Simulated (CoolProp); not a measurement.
A single-stage vapour-compression cycle with the fluid: evaporating at 238.15 K (dew point), condensing at 269.15 K (bubble point), superheat 0 K, subcooling 5 K, compressor efficiency 0.9, no pressure losses. The same conditions are run with several fluids, on thermodynamics alone (safety and materials aside).

Model: reference Helmholtz-energy equation of state of each fluid (R410A: Lemmon 2003; R1234ze(E): Thol 2016; R152A: Outcalt 1996; ethane: Bücker 2006; R407C: Lemmon 2003; R21: Platzer 1990), in CoolProp. The equations of Platzer and Polt are older, rougher fits. Blends and air are pseudo-pure fits.

Task: Rank R410A, R1234ze(E), R152A, ethane, R407C, R21 by cooling COP, highest first.

Result: R21 (6.43), R152A (6.39), R1234ze(E) (6.35), R410A (6.21), ethane (5.75), R407C (5.06)

```tsv
fluid	pressure ratio	discharge temperature (K)	refrigerating effect (kJ/kg)	volumetric capacity (kJ/m³)
R410A	3.22	291.8	221	1910
R1234ze(E)	3.91	275.0	171	482
R152A	3.76	291.4	297	620
ethane	2.37	287.0	322	5300
R407C	4.54	296.9	203	1010
R21	4.69	304.4	236	158
```
